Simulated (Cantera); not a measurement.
A closed system holds: 1 mol SiC, 0.0055 mol O₂, 1.7 mol H₂.

Cantera equilibrium calculation (NASA polynomials, part measured and part estimated; ideal gas, pure solids and liquids). Candidate condensed phases: C, C₆H₆, C₇H₈, C₈H₁₈, H₂O, Si, SiC, SiO₂; 123 gas species. Mutual solubility and eutectic melting of coexisting phases are not modelled. The tables hold silica as quartz up to 1696 K and as liquid above; real silica turns to tridymite and cristobalite and melts near 1996 K. Equilibrium is a limit: real reactors are often held back by kinetics, nucleation or transport.

Task: What condenses at these points (T in °C, P in Pa): (1700, 0.10); (700, 130000); (1900, 42); (1100, 1000000); (1700, 320); (2000, 1000000); (700, 2400); (1100, 0.75)?

Result: 
```
T (°C)  P in Pa  condensed phases  Si condensed (%)
------  -------  ----------------  ----------------
1700       0.10                 C               0.0
700      130000        SiC + SiO₂             100.0
1900         42           C + SiC              83.4
1100    1000000        SiC + SiO₂             100.0
1700        320               SiC              99.2
2000    1000000          Si + SiC              99.4
700        2400    C + SiC + SiO₂             100.0
1100       0.75               SiC              99.4
```
